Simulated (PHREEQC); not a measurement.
Acid mine or pickling water (model solution)

Model water analysis in mg/L, 25 °C, pH 2.22, pe 12.6:

| constituent | mg/L |
|---|---|
| Na | 375 |
| K | 276 |
| Ca | 678 |
| Mg | 124 |
| Cl | 479 |
| S(6) as SO4 | 3100 |
| Br | 115 |
| Si as SiO2 | 4.85 |
| Fe(3) | 2.39 |

Valence states are taken as typed.

Equilibrium calculation in PHREEQC: ion-association model, phreeqc.dat.

### Question
Give the saturation index SI = log(IAP/K) of Fe(OH)3(a) (Fe(OH)3), Halite (NaCl), Hematite (Fe2O3), Chalcedony (SiO2), Sylvite (KCl), Goethite (FeOOH), Quartz (SiO2), before anything precipitates. Which could form?

### Answer
Fe(OH)3(a) -4.70; Halite -5.45; Hematite +4.39; Chalcedony -0.53; Sylvite -5.16; Goethite +1.19; Quartz -0.10. Supersaturated: Hematite, Goethite. (pH 2.22.)
